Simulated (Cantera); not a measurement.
A Cantera script and what it prints.

```python
import numpy as np
import cantera as ct

gas_names = """
    N O N2O
""".split()
cond_names = """
    ZrO2(a) ZrO2(b) ZrO2(L) ZrN(s) ZrN(L) Zr(a) Zr(b) Zr(L)
""".split()


def load(file, names, dense=False):
    # The tables refer to 1 bar. Condensed volumes are neglected.
    table = {s.name: s for s in ct.Species.list_from_file(file)}
    out = []
    for n in names:
        d = dict(table[n].input_data)
        d["thermo"] = dict(d["thermo"], **{"reference-pressure": 1e5})
        if dense:
            d["equation-of-state"] = {"model": "constant-volume", "density": "1e6 g/cm^3"}
        out.append(ct.Species.from_dict(d))
    return out


species = {s.name: s for s in load("nasa_gas.yaml", gas_names) + load("nasa_condensed.yaml", cond_names)}
# Each term lists the table entries of one substance; the one whose range holds T is used.
reactions = {
    'N(g) + ZrO2 = ZrN + 2 O(g)':
        [(-1, ['N']), (-1, ['ZrO2(a)', 'ZrO2(b)', 'ZrO2(L)']), (1, ['ZrN(s)', 'ZrN(L)']), (2, ['O'])],
    '2 N2O(g) + Zr = ZrO2 + 4 N(g)':
        [(-2, ['N2O']), (-1, ['Zr(a)', 'Zr(b)', 'Zr(L)']), (1, ['ZrO2(a)', 'ZrO2(b)', 'ZrO2(L)']), (4, ['N'])],
}


def pick(names, T):
    return next(species[n] for n in names if species[n].thermo.min_temp <= T <= species[n].thermo.max_temp)


results = []
for label, terms in reactions.items():
    print(label)
    print("     T/K   dH/kJ  dS/(J/K)   dG/kJ   log10 K")
    for T in [300, 1098, 1198, 1298, 1398, 1498]:
        used = [(nu, pick(names, T)) for nu, names in terms]
        dH = sum(nu * s.thermo.h(T) for nu, s in used) / 1e6
        dS = sum(nu * s.thermo.s(T) for nu, s in used) / 1e3
        dG = dH - T * dS / 1e3
        logK = -dG * 1e6 / (ct.gas_constant * T * np.log(10))
        results.append((label, T, dH, dS, dG, logK, [s.name for _, s in used]))
        print(f"{T:8g} {dH:8.1f} {dS:8.1f} {dG:8.1f} {logK:8.2f}")
```

It prints:

```
N(g) + ZrO2 = ZrN + 2 O(g)
     T/K   dH/kJ  dS/(J/K)   dG/kJ   log10 K
     300    757.9    157.4    710.7  -123.74
    1098    757.9    158.6    583.8   -27.77
    1198    757.7    158.4    568.0   -24.76
    1298    757.5    158.2    552.2   -22.22
    1398    757.2    158.0    536.3   -20.04
    1498    751.1    153.8    520.6   -18.15
2 N2O(g) + Zr = ZrO2 + 4 N(g)
     T/K   dH/kJ  dS/(J/K)   dG/kJ   log10 K
     300    630.1    184.9    574.6  -100.05
    1098    651.0    222.2    407.1   -19.37
    1198    648.7    220.1    385.0   -16.79
    1298    650.5    221.6    362.9   -14.60
    1398    652.2    222.8    340.7   -12.73
    1498    659.7    227.9    318.3   -11.10
```

Source: NASA polynomial tables (part measured, part estimated), evaluated in Cantera. ZrN: taken at fixed stoichiometry. Condensed species are held in their standard states even where they would react or evaporate.
